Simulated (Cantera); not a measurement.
Cantera with NASA thermochemical tables; ideal gases at 1 bar, condensed phases pure. Values are per mole of reaction as written; species without (g) are pure solids or liquids, kept so even where they would boil at 1 bar.

Mg(OH)2 → H2O2(g) + Mg, with ΔH° = 788.4 kJ and ΔS° = 203.8 J/K at 300 K.

**Question.** How far is the shortcut ΔG° ≈ ΔH°(300 K) − T·ΔS°(300 K) from the full temperature-dependent value at 375, 475, 575, 675, 775, 875 K?

**Answer.** 
| T (K) | shortcut (kJ) | full (kJ) | difference (kJ) | difference in log10 K |
|---|---|---|---|---|
| 375 | 711.9 | 712.1 | -0.1 | 0.02 |
| 475 | 691.6 | 692.2 | -0.7 | 0.07 |
| 575 | 671.2 | 672.9 | -1.7 | 0.15 |
| 675 | 650.8 | 653.9 | -3.1 | 0.24 |
| 775 | 630.4 | 635.3 | -4.8 | 0.32 |
| 875 | 610.1 | 616.9 | -6.8 | 0.41 |
The shortcut ignores the heat-capacity change of the reaction.
